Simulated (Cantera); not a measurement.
Mixture: 5.13 % C₂H₄, 20.0 % O₂, 74.9 % N₂, equivalence ratio 0.77, at 500000 Pa, adiabatic and at constant pressure. Ignition delay is the time to a rise of 400 K.

Model: GRI-Mech 3.0 (53 species, 325 reactions), integrated in Cantera. GRI-Mech 3.0 was tuned for natural gas; its chemistry of ethylene as a main component is partial and can be far from experiment.

Problem. Predict: delay at 1073 K; delay at 1148 K; delay at 1223 K; delay at 1298 K; delay at 1373 K; delay at 1448 K; delay at 1523 K; apparent activation energy between 1373 and 1523 K.

Solution. 
```
Item                                                    Result
--------------------------------------------------  ----------
delay at 1073 K                                        23.2 ms
delay at 1148 K                                        2.85 ms
delay at 1223 K                                       0.408 ms
delay at 1298 K                                        76.0 µs
delay at 1373 K                                        24.5 µs
delay at 1448 K                                        12.8 µs
delay at 1523 K                                        8.18 µs
apparent activation energy between 1373 and 1523 K  130 kJ/mol
```
